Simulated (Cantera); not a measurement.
Cantera with NASA thermochemical tables; ideal gases at 1 bar, condensed phases pure. Values are per mole of reaction as written; species without (g) are pure solids or liquids, kept so even where they would boil at 1 bar. VN: taken at fixed stoichiometry.

**Question.** Between 300 and 1473 K, where is each reaction favourable under standard conditions?
- 2 VN → N₂(g) + 2 V

**Answer.** 
- 2 VN → N₂(g) + 2 V: ΔG° is 382 kJ at 300 K and 186 kJ at 1473 K; it stays positive (K < 1). ΔH° is 420 kJ and ΔS° 159 J/K at 1473 K.
